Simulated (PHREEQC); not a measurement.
Part of a PHREEQC output (ion-association model, wateq4f.dat) (species under 1e-09 mol/kgw left out):

```
Initial solution 1.

-----------------------------Solution composition------------------------------

	Elements           Molality       Moles

	B                 1.320e-03   1.320e-03
	K                 1.300e-03   1.300e-03
	Na                6.600e-04   6.600e-04

----------------------------Description of solution----------------------------

                                       pH  =  10.806      Charge balance
                                       pe  =   4.000
                        Activity of water  =   1.000
                 Ionic strength (mol/kgw)  =   1.960e-03
                       Mass of water (kg)  =   1.000e+00
                 Total alkalinity (eq/kg)  =   1.960e-03
                       Temperature (°C)  =  25.00
                  Electrical balance (eq)  =  -1.073e-17
 Percent error, 100*(Cat-|An|)/(Cat+|An|)  =  -0.00
                               Iterations  =   7
                                  Total H  = 1.110158e+02
                                  Total O  = 5.551085e+01

----------------------------Distribution of species----------------------------

                                               Log       Log       Log    mole V
   Species          Molality    Activity  Molality  Activity     Gamma  cm³/mol

   OH-             6.732e-04   6.407e-04    -3.172    -3.193    -0.021     (0)
   H2O             5.551e+01   9.999e-01     1.744    -0.000     0.000     18.07
B             1.320e-03
   H2BO3-          1.287e-03   1.224e-03    -2.890    -2.912    -0.022     (0)
   H3BO3           3.321e-05   3.323e-05    -4.479    -4.479     0.000     (0)
K             1.300e-03
   K+              1.300e-03   1.237e-03    -2.886    -2.908    -0.021     (0)
Na            6.600e-04
   Na+             6.600e-04   6.286e-04    -3.180    -3.202    -0.021     (0)

------------------------------Saturation indices-------------------------------

  Phase               SI** log IAP   log K(298 K,   1 atm)

  H2(g)           -29.61    -32.76   -3.15  H2
  H2O(g)           -1.51     -0.00    1.51  H2O
  O2(g)           -23.96    -26.86   -2.89  O2

**For a gas, SI = log10(fugacity). Fugacity = pressure * phi / 1 atm.
  For ideal gases, phi = 1.
```

What share of the B does its main species hold, and what mean charge does dissolved B carry?

H2BO3- holds 97 % of the B; over all its species the charge per B is -0.97.

Precipitation was switched off in this run. Complexes and solids missing from the database can't appear. Rows of some solids may be left out of the saturation table. The pe isn't typed and stays at its default of 4, so the indices of metals, sulfur and redox gases mean little.
